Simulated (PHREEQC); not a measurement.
Solution (75 °C): 0.55 mol/kgw NaHSO4 and 0.2 mol/kgw KOH. Closed to the air; pH follows from the charge balance.

The numbers come from PHREEQC with the ion-association model, wateq4f.dat.

Each row changes one thing in this solution. This is a speciation only: nothing precipitates in the calculation.

```
case                                                  pH  ionic strength (mol/kgw)  K+ (mol/kgw)
--------------------------------------------  ----------  ------------------------  ------------
as made                                             1.54                     0.816         0.159
0.019 mol/kgw NaAsO2 added                          1.59                     0.833         0.157
NaHSO4 left out                                    11.85                     0.200         0.200
NaHSO4 replaced by NaOH at the same molality  (withheld)                     0.750         0.200
KOH from 0.2 to 0.3 mol/kgw                         1.78                     0.893    (withheld)
```

Q: Complete the blanks.

A: 
- NaHSO4 replaced by NaOH at the same molality, pH: 12.35
- KOH from 0.2 to 0.3 mol/kgw, K+ (mol/kgw): 0.227

The ionic strength passes 0.7 mol/kgw, the rough limit of the ion-association models, in as made; 0.019 mol/kgw NaAsO2 added; NaHSO4 replaced by NaOH at the same molality; KOH from 0.2 to 0.3 mol/kgw. Complexes and solids missing from the database can't appear. Away from 25 °C the constants follow the database's enthalpies or fits; those with neither stay at their 25 °C values.
